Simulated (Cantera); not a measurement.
Charge: 1 mol C2H6, 0.16 mol O2, 12 mol N2.

These are equilibrium values from Cantera (NASA tables, ideal gas, pure condensed phases), not measurements of a reactor. Candidate condensed phases: C, C6H6, C7H8, C8H18, H2O; 136 gas species. The ideal-gas law is rough above about 30 bar. Equilibrium is a limit: real reactors are often held back by kinetics, nucleation or transport.

Stable condensed phases, one row left out:

```
T in K \ P in Pa
               10       72      520     3700    27000   190000  1400000 10000000
   3000         A        A        A        A        B        B        B        B
   2800         A        A        B        B        B        B        B        B
   2600         A        B        B        B        B        B        B        B
   2200         B        B        B        B        B        B        B        B
   2000         B        B        B        B        B        B        B        B
   1800         B        B        B        B        B        B        B        B
   1600         B        B        B        B        B        B        B        B
   1400         B        B        B        B        B        B        B        B
   1200         B        B        B        B        B        B        B        B
   1000         B        B        B        B        B        B        B        B
    800         B        B        B        B        B        B        B        B
```

A: gas only; B: C.

### Question
Give the row for 2400 K.

### Answer
10: C; 72: C; 520: C; 3700: C; 27000: C; 190000: C; 1400000: C; 10000000: C.
